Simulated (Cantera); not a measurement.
Standard-state values (1 bar) from the NASA 1993 polynomials, evaluated with Cantera. Values are per mole of reaction as written; species without (g) are pure solids or liquids, kept so even where they would boil at 1 bar. TiO: taken at fixed stoichiometry.

Problem. Between 300 and 543 K, where is each reaction favourable under standard conditions?
- 5 TiOCl₂(g) + H₂(g) ⇌ 2 HCl(g) + Ti₃O₅ + 2 TiCl₄
- 6 H₂O(g) + 4 TiCl₃(g) ⇌ 12 HCl(g) + 4 TiO + O₂(g)

Solution. 
- 5 TiOCl₂(g) + H₂(g) ⇌ 2 HCl(g) + Ti₃O₅ + 2 TiCl₄: ΔG° is -1306 kJ at 300 K and -1142 kJ at 543 K; it stays negative (K > 1). ΔH° is -1481 kJ and ΔS° -626 J/K at 543 K.
- 6 H₂O(g) + 4 TiCl₃(g) ⇌ 12 HCl(g) + 4 TiO + O₂(g): ΔG° is 274 kJ at 300 K and 225 kJ at 543 K; it stays positive (K < 1). ΔH° is 340 kJ and ΔS° 211 J/K at 543 K.
